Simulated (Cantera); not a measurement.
An isothermal, constant-pressure homogeneous reactor starts with C2H6 : O2 : N2 = 0.011 : 0.027 : 1 (molar parts), equivalence ratio 1.4, at 1200 K and 5.53 atm.

Cantera simulation using GRI-Mech 3.0 (53 species, 325 reactions); the numbers are that mechanism's predictions, not measurements. The temperature is held fixed by assumption; the heat of reaction is taken as removed at once.

One state of this run: x C2H6 = 3.95e-7; x O2 = 3.30e-5; x CO = 0.0150; x NO = 1.50e-9; x CH2CO = 3.55e-7; x H2O2 = 5.82e-11; x CH3 = 1.06e-7. x: mole fraction; the columns are a selection and need not sum to one.

### Question
Which value of t (s) does it belong to?
(A) 2.31
(B) 0.00658
(C) 0.534
(D) 10.0

### Answer
C, 0.534
